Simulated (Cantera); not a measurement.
Input (Python, Cantera):

```python
import numpy as np
import cantera as ct

gas = ct.Solution("gri30.yaml")
gas.TPX = 1298, 130000, {'C2H4': 0.0073, 'O2': 0.012, 'N2': 1}
reactor = ct.IdealGasConstPressureReactor(gas, energy="off", clone=False)
net = ct.ReactorNet([reactor])
net.rtol, net.atol = 1e-08, 1e-18
show = ['C2H4', 'O2', 'NO', 'H', 'CO2']
times = np.geomspace(5e-05, 200, 15)

steps = ct.SolutionArray(gas, extra=["t"])
rows = []
print(f"{'t/s':>10s}{'T/K':>9s}{'P/Pa':>11s}" + "".join(f"{s:>11s}" for s in show))
for t in times:
    while net.time < t:
        t_next = net.step()
        steps.append(gas.state, t=t_next)
    rows.append([np.interp(t, steps.t, y) for y in (steps.T, steps.P, *steps(*show).X.T)])
    print(f"{t:10.3e}{rows[-1][0]:9.1f}{rows[-1][1]:11.4g}" + "".join(f"{x:11.3e}" for x in rows[-1][2:]))
rate = np.gradient(steps.T, steps.t)
print("integrator steps:", len(steps.t))
if steps.T.max() > steps.T[0] + 200:
    print(f"time of steepest temperature rise: {steps.t[rate.argmax()]:.4e} s")
gas.TPX = 1298, 130000, {'C2H4': 0.0073, 'O2': 0.012, 'N2': 1}
gas.equilibrate("TP")
print(f"equilibrium (TP): T = {gas.T:.1f} K  " + "  ".join(f"{s} {gas[s].X[0]:.3e}" for s in show))
```

Result:

```
       t/s      T/K       P/Pa       C2H4         O2         NO          H        CO2
 5.000e-05   1298.0    1.3e+05  7.162e-03  1.177e-02  1.713e-19  1.951e-10  5.572e-15
 1.481e-04   1298.0    1.3e+05  7.161e-03  1.177e-02  2.738e-17  2.219e-08  1.599e-12
 4.387e-04   1298.0    1.3e+05  4.282e-03  8.946e-03  3.024e-08  1.052e-04  1.513e-04
 1.299e-03   1298.0    1.3e+05  1.365e-03  4.514e-03  7.347e-08  4.146e-05  6.482e-04
 3.848e-03   1298.0    1.3e+05  4.142e-04  2.212e-03  8.872e-08  2.513e-05  1.073e-03
 1.140e-02   1298.0    1.3e+05  1.385e-04  9.773e-04  8.289e-08  1.150e-05  1.408e-03
 3.376e-02   1298.0    1.3e+05  6.341e-05  4.066e-04  6.329e-08  4.743e-06  1.646e-03
 1.000e-01   1298.0    1.3e+05  3.190e-05  1.592e-04  4.642e-08  1.886e-06  1.831e-03
 2.962e-01   1298.0    1.3e+05  1.621e-05  5.772e-05  3.628e-08  7.406e-07  1.992e-03
 8.773e-01   1298.0    1.3e+05  9.445e-06  1.869e-05  3.054e-08  2.912e-07  2.147e-03
 2.599e+00   1298.0    1.3e+05  7.298e-06  4.940e-06  2.651e-08  1.249e-07  2.308e-03
 7.697e+00   1298.0    1.3e+05  7.034e-06  6.656e-07  2.201e-08  7.731e-08  2.519e-03
 2.280e+01   1298.0    1.3e+05  7.440e-06  5.690e-09  1.429e-08  7.291e-08  2.918e-03
 6.752e+01   1298.0    1.3e+05  8.189e-06  5.750e-15  3.893e-09  7.691e-08  3.611e-03
 2.000e+02   1298.0    1.3e+05  8.590e-06  2.246e-15  2.079e-10  8.005e-08  4.146e-03
integrator steps: 2500
equilibrium (TP): T = 1298.0 K  C2H4 6.593e-18  O2 2.102e-15  NO 4.364e-11  H 8.853e-08  CO2 3.704e-03
```

Cantera simulation using GRI-Mech 3.0 (53 species, 325 reactions); the numbers are that mechanism's predictions, not measurements. GRI-Mech 3.0 was tuned for natural gas; its chemistry of ethylene as a main component is partial and can be far from experiment.
